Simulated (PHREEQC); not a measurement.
Dissolve 0.12 mol/kgw KOH, 0.0012 mol/kgw Al(NO3)3 and 3.1e-05 mol/kgw H3BO3 at 20 °C. Closed to the air; pH follows from the charge balance.

Equilibrium calculation in PHREEQC: ion-association model, wateq4f.dat.

### Question
Give the saturation index SI = log(IAP/K) of Boehmite (AlOOH), Gibbsite (Al(OH)3), Al(OH)3(a) (Al(OH)3), before anything precipitates. Which could form?

### Answer
Boehmite -1.88; Gibbsite -1.34; Al(OH)3(a) -4.08. All of them are undersaturated. (pH 13.11.)
